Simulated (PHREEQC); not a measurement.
PHREEQC input (ion-association model, phreeqc.dat):

```
SOLUTION 1
  temp 70
  units mmol/kgw
  pH 7 charge
  Cl 100
  Zn 50
  S(6) 5.96
  Na 10
  Mn(2) 0.96
END
```

Output (species under 1e-10 mol/kgw left out):

```
Initial solution 1.

-----------------------------Solution composition------------------------------

	Elements           Molality       Moles

	Cl                1.000e-01   1.000e-01
	Mn(2)             9.600e-04   9.600e-04
	Na                1.000e-02   1.000e-02
	S(6)              5.960e-03   5.960e-03
	Zn                5.000e-02   5.000e-02

----------------------------Description of solution----------------------------

                                       pH  =   4.852      Charge balance
                                       pe  =   4.000
    Specific Conductance (µS/cm,  70°C)  = 18195
                        Density (g/cm³)  =   0.98434
                               Volume (L)  =   1.02370
                        Activity of water  =   0.997
                 Ionic strength (mol/kgw)  =   1.274e-01
                       Mass of water (kg)  =   1.000e+00
                 Total alkalinity (eq/kg)  =   6.547e-16
                       Temperature (°C)  =  70.00
                  Electrical balance (eq)  =  -1.418e-15
 Percent error, 100*(Cat-|An|)/(Cat+|An|)  =  -0.00
                               Iterations  =   7
                                  Total H  = 1.110125e+02
                                  Total O  = 5.553008e+01

----------------------------Distribution of species----------------------------

                                               Log       Log       Log    mole V
   Species          Molality    Activity  Molality  Activity     Gamma  cm³/mol

   H+              1.754e-05   1.407e-05    -4.756    -4.852    -0.096      0.00
   OH-             1.582e-08   1.146e-08    -7.801    -7.941    -0.140     -3.63
   H2O             5.551e+01   9.975e-01     1.744    -0.001     0.000     18.43
Cl            1.000e-01
   Cl-             8.483e-02   6.194e-02    -1.071    -1.208    -0.137     18.21
   ZnCl+           1.333e-02   9.777e-03    -1.875    -2.010    -0.135     12.45
   ZnCl2           7.206e-04   7.421e-04    -3.142    -3.130     0.013     48.52
   MnCl+           9.031e-05   6.780e-05    -4.044    -4.169    -0.124      1.39
   ZnCl3-          8.890e-05   6.521e-05    -4.051    -4.186    -0.135     18.29
   ZnCl4-2         8.686e-06   2.760e-06    -5.061    -5.559    -0.498    149.69
   MnCl2           1.780e-06   1.833e-06    -5.749    -5.737     0.013     52.32
   ZnOHCl          1.477e-06   1.521e-06    -5.831    -5.818     0.013     (0)
   MnCl3-          4.166e-08   3.128e-08    -7.380    -7.505    -0.124     41.79
Mn(2)         9.600e-04
   Mn+2            7.806e-04   2.687e-04    -3.108    -3.571    -0.463    -18.32
   MnCl+           9.031e-05   6.780e-05    -4.044    -4.169    -0.124      1.39
   MnSO4           8.727e-05   8.987e-05    -4.059    -4.046     0.013     10.44
   MnCl2           1.780e-06   1.833e-06    -5.749    -5.737     0.013     52.32
   MnCl3-          4.166e-08   3.128e-08    -7.380    -7.505    -0.124     41.79
   MnOH+           1.580e-08   1.186e-08    -7.801    -7.926    -0.124     (0)
Na            1.000e-02
   Na+             9.943e-03   7.486e-03    -2.002    -2.126    -0.123      0.33
   NaSO4-          5.665e-05   4.289e-05    -4.247    -4.368    -0.121     13.76
S(6)          5.960e-03
   ZnSO4           2.870e-03   2.955e-03    -2.542    -2.529     0.013     17.33
   SO4-2           2.841e-03   8.921e-04    -2.547    -3.050    -0.503     17.51
   MnSO4           8.727e-05   8.987e-05    -4.059    -4.046     0.013     10.44
   NaSO4-          5.665e-05   4.289e-05    -4.247    -4.368    -0.121     13.76
   Zn(SO4)2-2      5.036e-05   1.586e-05    -4.298    -4.800    -0.502     11.42
   HSO4-           5.036e-06   3.773e-06    -5.298    -5.423    -0.125     41.83
Zn            5.000e-02
   Zn+2            3.291e-02   1.046e-02    -1.483    -1.981    -0.498    -26.90
   ZnCl+           1.333e-02   9.777e-03    -1.875    -2.010    -0.135     12.45
   ZnSO4           2.870e-03   2.955e-03    -2.542    -2.529     0.013     17.33
   ZnCl2           7.206e-04   7.421e-04    -3.142    -3.130     0.013     48.52
   ZnCl3-          8.890e-05   6.521e-05    -4.051    -4.186    -0.135     18.29
   Zn(SO4)2-2      5.036e-05   1.586e-05    -4.298    -4.800    -0.502     11.42
   ZnOH+           2.107e-05   1.578e-05    -4.676    -4.802    -0.125     (0)
   ZnCl4-2         8.686e-06   2.760e-06    -5.061    -5.559    -0.498    149.69
   ZnOHCl          1.477e-06   1.521e-06    -5.831    -5.818     0.013     (0)
   Zn(OH)2         6.427e-10   6.618e-10    -9.192    -9.179     0.013     (0)

------------------------------Saturation indices-------------------------------

  Phase               SI** log IAP   log K(343 K,   1 atm)

  H2(g)           -17.89    -21.02   -3.14  H2
  H2O(g)           -0.52     -0.00    0.51  H2O
  Halite           -4.94     -3.33    1.60  NaCl
  Hausmannite     -15.26     36.10   51.36  Mn3O4
  Manganite       -10.36     14.98   25.34  MnOOH
  O2(g)           -34.63    -37.72   -3.09  O2
  Pyrochroite      -9.07      6.13   15.20  Mn(OH)2
  Pyrolusite      -11.29     23.83   35.12  MnO2:H2O
  Zn(OH)2(e)       -3.78      7.72   11.50  Zn(OH)2

**For a gas, SI = log10(fugacity). Fugacity = pressure * phi / 1 atm.
  For ideal gases, phi = 1.
```

Precipitation was switched off in this run. Species that the database lacks are ignored. Constants without temperature data keep their 25 °C values here. Rows of some solids may be left out of the saturation table. The pe isn't typed and stays at its default of 4, so the indices of metals, sulfur and redox gases mean little. The printed conductance leaves out ions that have no diffusion coefficient in the database. Solids whose constants lack an enthalpy keep their 25 °C log K in the table.
